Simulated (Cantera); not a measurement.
Cantera with NASA thermochemical tables; ideal gases at 1 bar, condensed phases pure. Values are per mole of reaction as written; species without (g) are pure solids or liquids, kept so even where they would boil at 1 bar.

### Question
Between 1698 and 1998 K, where is each reaction favourable under standard conditions?
- 2 NF3(g) + 4 SrO ⇌ 3 F2(g) + 4 Sr + 2 NO2(g)

### Answer
- 2 NF3(g) + 4 SrO ⇌ 3 F2(g) + 4 Sr + 2 NO2(g): ΔG° is 1766 kJ at 1698 K and 1603 kJ at 1998 K; it stays positive (K < 1). ΔH° is 2678 kJ and ΔS° 538 J/K at 1998 K.
